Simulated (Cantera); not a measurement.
A freely propagating, adiabatic, planar premixed flame of C₂H₆ : O₂ : N₂ = 1 : 4.07 : 15.3 (molar parts), unburnt at 350 K and 1.00 atm; mixture-averaged transport, grid criteria slope 0.08 and curve 0.16, no radiation.

Cantera simulation using GRI-Mech 3.0 (53 species, 325 reactions); the numbers are that mechanism's predictions, not measurements. Burning velocities carry a grid error of a few per cent, more on coarse grids.

x: mole fraction of selected species; z is measured from the peak of heat release.

| z (mm) | T (K) | u (m/s) | x C₂H₆ | x O₂ | x CH₂CO | x NO₂ | x N₂O | x OH |
|---|---|---|---|---|---|---|---|---|
| -1.17 | 350 | 0.466 | 0.0491 | 0.200 | <1e-8 | <1e-8 | <1e-8 | <1e-8 |
| -0.780 | 351 | 0.468 | 0.0490 | 0.199 | (withheld) | <1e-8 | <1e-8 | <1e-8 |
| -0.585 | 357 | 0.476 | 0.0489 | 0.199 | 3.64e-7 | <1e-8 | <1e-8 | <1e-8 |
| -0.390 | 412 | 0.552 | 0.0479 | 0.194 | 7.98e-6 | 9.10e-8 | <1e-8 | <1e-8 |
| -0.195 | 801 | 1.10 | 0.0357 | 0.160 | 0.000167 | 4.22e-7 | 1.35e-8 | 8.23e-6 |
| -0.0975 | 1217 | 1.69 | 0.0169 | 0.120 | 0.000516 | 1.45e-7 | 3.59e-8 | 0.000130 |
| 0 | 1612 | 2.27 | 0.00128 | 0.0762 | 0.000654 | 1.16e-8 | 7.81e-8 | 0.00176 |
| 0.0975 | 1763 | 2.48 | 3.28e-6 | 0.0523 | 0.000107 | <1e-8 | 1.38e-7 | 0.00519 |
| 0.195 | 1816 | 2.54 | <1e-8 | (withheld) | (withheld) | <1e-8 | (withheld) | (withheld) |
| 0.390 | 1884 | 2.62 | <1e-8 | 0.0385 | 1.15e-8 | <1e-8 | 1.96e-7 | 0.00736 |
| 0.780 | 1964 | 2.72 | <1e-8 | 0.0349 | <1e-8 | <1e-8 | 2.12e-7 | 0.00719 |
| 1.56 | 2043 | 2.82 | <1e-8 | 0.0321 | <1e-8 | <1e-8 | 2.42e-7 | 0.00628 |
| 3.12 | 2104 | 2.89 | <1e-8 | 0.0297 | <1e-8 | 1.37e-8 | 2.64e-7 | 0.00503 |

Fill in the missing entries.


- -0.780, x CH₂CO: 3.60e-8
- 0.195, x O₂: 0.0440
- 0.195, x CH₂CO: 4.54e-6
- 0.195, x N₂O: 1.76e-7
- 0.195, x OH: 0.00670
